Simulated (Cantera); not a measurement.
Predominance diagram of Cr at 1475 K against the partial pressures of O₂ and N₂ (log10, bar). Source: NASA polynomial tables (part measured, part estimated), evaluated in Cantera. Candidates: Cr(s), CrN(s), Cr₂N(s), Cr₂O₃(s). Only these pure phases compete in this equilibrium. 

Which phase is stable at these pairs, and which metal-bearing vapour leads over it? (-15.6, -14); (-22.8, -11.2); (0, -12.6); (-7.2, 0); (-18, -11.2); (-12, -8.4); (-1.2, -14)


| log p(O₂) | log p(N₂) | phase | chief vapour | log p (bar) |
|---|---|---|---|---|
| -15.6 | -14 | Cr₂O₃(s) | Cr | -8.1 |
| -22.8 | -11.2 | Cr(s) | Cr | -6.5 |
| 0 | -12.6 | Cr₂O₃(s) | CrO₃ | -6.5 |
| -7.2 | 0 | Cr₂O₃(s) | CrO₂ | -10.7 |
| -18 | -11.2 | Cr(s) | Cr | -6.5 |
| -12 | -8.4 | Cr₂O₃(s) | Cr | -10.8 |
| -1.2 | -14 | Cr₂O₃(s) | CrO₃ | -7.4 |
